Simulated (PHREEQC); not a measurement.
**Hard or scaling water: speciation**

Make-up at 20 °C: 2.3 mmol/kgw SrCl2, 0.3 mmol/kgw CO2 and 1.5 mmol/kgw MgSO4. Closed to the air; pH follows from the charge balance.

The numbers come from PHREEQC with the ion-association model, wateq4f.dat.

No solid was allowed to form.

**Question.** Predict the pH.

**Answer.** pH 4.97.

**Question.** In which forms is S present?

**Answer.** SO4-2 78 %, SrSO4 13 %, MgSO4 9.3 % of the S.

The solution is supersaturated, for example in Celestite, so a real one may precipitate; this is no full list.
